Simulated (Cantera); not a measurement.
Standard-state values (1 bar) from the NASA 1993 polynomials, evaluated with Cantera. Values are per mole of reaction as written; species without (g) are pure solids or liquids, kept so even where they would boil at 1 bar.

2 CsOH ⇌ 2 O(g) + H2(g) + 2 Cs(g)

```
T (K)  ΔH° (kJ)  ΔS° (J/K)  ΔG° (kJ)  log10 K  condensed phases
-----  --------  ---------  --------  -------  ----------------
448      1477.4      587.5    1214.2  -141.57           CsOH(s)
598      1448.4      532.5    1130.0   -98.70           CsOH(l)
748         [?]        [?]       [?]      [?]           CsOH(l)
898         [?]        [?]       [?]      [?]           CsOH(l)
1048     1426.0      504.5     897.2   -44.72           CsOH(l)
```

**Question.** Some entries are withheld; supply them.

**Answer.** 
- 748, ΔH° (kJ): 1440.9
- 748, ΔS° (J/K): 521.3
- 748, ΔG° (kJ): 1051.0
- 748, log10 K: -73.39
- 898, ΔH° (kJ): 1433.4
- 898, ΔS° (J/K): 512.2
- 898, ΔG° (kJ): 973.5
- 898, log10 K: -56.62
